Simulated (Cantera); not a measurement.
## Silicon oxide and oxynitride deposition: HMDSO + O3 + H2 + NO

Feed: 1 mol HMDSO, 1.2 mol O3, 2.1 mol H2, 1.3 mol NO.

Cantera equilibrium calculation (NASA polynomials, part measured and part estimated; ideal gas, pure solids and liquids). Candidate condensed phases: C, C6H6, C7H8, C8H18, H2O, Si, SiC, SiO2, Si2N2O, Si3N4; 151 gas species. The feed counts by its element totals alone. Mutual solubility and eutectic melting of coexisting phases are not modelled. The tables hold silica as quartz up to 1696 K and as liquid above; real silica turns to tridymite and cristobalite and melts near 1996 K. Rates play no part.

Task: Map the stable condensed phases over T = 1075, 1125, 1175, 1225, 1275, 1325, 1375, 1425, 1475, 1525, 1575, 1625 °C and P in Pa = 5, 15, 45, 140, 410, 1200, 3700, 11000, 33000, 100000.

Result: 
```
T in °C \ P in Pa
              5     15     45    140    410   1200   3700  11000  33000 100000
   1625       A      A      A      A      A      A      A      A      A      B
   1575       A      A      A      A      A      A      A      A      B      B
   1525       A      A      A      A      A      A      A      B      B      B
   1475       A      A      A      A      A      A      A      B      B      C
   1425       A      A      A      A      A      A      B      B      B      C
   1375       A      A      A      A      A      B      B      B      C      D
   1325       A      A      A      A      B      B      B      B      E      D
   1275       A      A      A      A      B      B      B      C      D      D
   1225       A      A      A      B      B      B      B      D      D      D
   1175       A      A      B      B      B      B      E      D      D      F
   1125       A      B      B      B      B      G      D      D      F      F
   1075       B      B      B      B      B      D      D      D      F      F
```
A: SiC; B: SiC + Si2N2O; C: SiC + SiO2 + Si2N2O; D: C + SiO2 + Si2N2O; E: C + SiC + SiO2 + Si2N2O; F: C + SiO2; G: C + SiC + Si2N2O.
